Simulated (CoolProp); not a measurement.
A single-stage vapour-compression cycle with the fluid: evaporating at 279.15 K (dew point), condensing at 345.15 K (bubble point), superheat 8 K, subcooling 0 K, compressor efficiency 0.85, no pressure losses. The same conditions are run with several fluids, on thermodynamics alone (safety and materials aside).

Values from CoolProp's reference Helmholtz-energy equation of state of each fluid (cis-2-butene: Lemmon 2005; R227EA: Lemmon 2016; propylene: Lemmon 2013; ammonia: Gao 2020; the fluoroketone C6F12O (FK-5-1-12): McLinden 2015; R1234ze(E): Thol 2016).

```
fluid                                cooling COP  pressure ratio  discharge temperature (K)  refrigerating effect (kJ/kg)  volumetric capacity (kJ/m³)
-----------------------------------  -----------  --------------  -------------------------  ----------------------------  ---------------------------
cis-2-butene                                2.70            7.02                      363.4                             ?                          729
R227EA                                      1.73            6.40                      345.1                          46.1                          868
propylene                                   2.07               ?                      370.8                           190                            ?
ammonia                                     2.64            6.49                      457.0                           934                         3820
the fluoroketone C6F12O (FK-5-1-12)         1.63            12.4                      345.2                             ?                         75.6
R1234ze(E)                                     ?            6.27                      354.5                          91.7                         1270
```

Task: What belongs in the gaps?

Result: 
- cis-2-butene, refrigerating effect (kJ/kg): 270
- propylene, pressure ratio: 4.60
- propylene, volumetric capacity (kJ/m³): 2660
- the fluoroketone C6F12O (FK-5-1-12), refrigerating effect (kJ/kg): 33.2
- R1234ze(E), cooling COP: 2.20

The compression ends wet for: R227EA; the fluoroketone C6F12O (FK-5-1-12).
